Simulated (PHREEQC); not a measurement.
Part of a PHREEQC output (ion-association model, phreeqc.dat) (species under 1e-09 mol/kgw left out):

```
Initial solution 1.

-----------------------------Solution composition------------------------------

	Elements           Molality       Moles

	Cl                1.100e-01   1.100e-01
	Cu(2)             1.400e-04   1.400e-04
	S(6)              1.400e-04   1.400e-04

----------------------------Description of solution----------------------------

                                       pH  =   1.045      Charge balance
                                       pe  =   4.000
    Specific Conductance (µS/cm,  25°C)  = 38762
                        Density (g/cm³)  =   0.99905
                               Volume (L)  =   1.00499
                        Activity of water  =   0.996
                 Ionic strength (mol/kgw)  =   1.103e-01
                       Mass of water (kg)  =   1.000e+00
                 Total alkalinity (eq/kg)  =  -1.100e-01
                       Temperature (°C)  =  25.00
                  Electrical balance (eq)  =   1.361e-13
 Percent error, 100*(Cat-|An|)/(Cat+|An|)  =   0.00
                               Iterations  =  10
                                  Total H  = 1.111224e+02
                                  Total O  = 5.550678e+01

----------------------------Distribution of species----------------------------

                                               Log       Log       Log    mole V
   Species          Molality    Activity  Molality  Activity     Gamma  cm³/mol

   H+              1.099e-01   9.026e-02    -0.959    -1.045    -0.085      0.00
   H2O             5.551e+01   9.963e-01     1.744    -0.002     0.000     18.07
Cl            1.100e-01
   Cl-             1.100e-01   8.354e-02    -0.959    -1.078    -0.119     18.35
   CuCl+           1.437e-05   1.095e-05    -4.843    -4.961    -0.118      0.97
   CuCl2           4.790e-07   4.913e-07    -6.320    -6.309     0.011     31.02
Cu(2)         1.400e-04
   Cu+2            1.251e-04   4.871e-05    -3.903    -4.312    -0.410    -25.93
   CuCl+           1.437e-05   1.095e-05    -4.843    -4.961    -0.118      0.97
   CuCl2           4.790e-07   4.913e-07    -6.320    -6.309     0.011     31.02
   CuSO4           9.631e-08   9.879e-08    -7.016    -7.005     0.011     13.09
S(6)          1.400e-04
   HSO4-           1.124e-04   8.717e-05    -3.949    -4.060    -0.110     40.55
   SO4-2           2.754e-05   9.933e-06    -4.560    -5.003    -0.443     15.65
   CuSO4           9.631e-08   9.879e-08    -7.016    -7.005     0.011     13.09

------------------------------Saturation indices-------------------------------

  Phase               SI** log IAP   log K(298 K,   1 atm)

  H2(g)           -10.14    -13.24   -3.10  H2
  H2O(g)           -1.50     -0.00    1.50  H2O
  O2(g)           -63.01    -65.91   -2.89  O2

**For a gas, SI = log10(fugacity). Fugacity = pressure * phi / 1 atm.
  For ideal gases, phi = 1.
```

### Question
What share of the Cu does its main species hold, and what mean charge does dissolved Cu carry?

### Answer
Cu+2 holds 89 % of the Cu; over all its species the charge per Cu is 1.89.

No solid was allowed to form. Rows of some solids may be left out of the saturation table. The pe isn't typed and stays at its default of 4, so the indices of metals, sulfur and redox gases mean little.
